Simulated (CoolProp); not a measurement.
A simple Rankine cycle with diethyl ether: condensing at 323.15 K, boiler at 0.987 MPa, turbine inlet 407.1 K, turbine efficiency 0.6, pump efficiency 0.6, no recuperator. Each further row changes one setting.

The numbers come from the reference Helmholtz-energy equation of state, Thol 2014 in CoolProp.

```
case                             thermal efficiency (%)  net work (kJ/kg)  heat in (kJ/kg)  turbine exit temperature (K)  volume ratio over the turbine
-------------------------------  ----------------------  ----------------  ---------------  ----------------------------  -----------------------------
as stated                                           8.1              38.9              477                             …                           6.21
turbine inlet 427.1 K                                 …              41.9              522                         395.0                           6.05
condensing temperature 315.15 K                     9.0                 …              496                         369.6                           8.04
boiler pressure 0.691 MPa                           6.7                 …              488                         382.4                           4.16
turbine efficiency 0.5                              6.7              32.1              477                             …                           6.28
```

**Question.** Fill in the missing entries.

**Answer.** 
- as stated, turbine exit temperature (K): 373.5
- turbine inlet 427.1 K, thermal efficiency (%): 8.0
- condensing temperature 315.15 K, net work (kJ/kg): 44.8
- boiler pressure 0.691 MPa, net work (kJ/kg): 32.7
- turbine efficiency 0.5, turbine exit temperature (K): 377.0
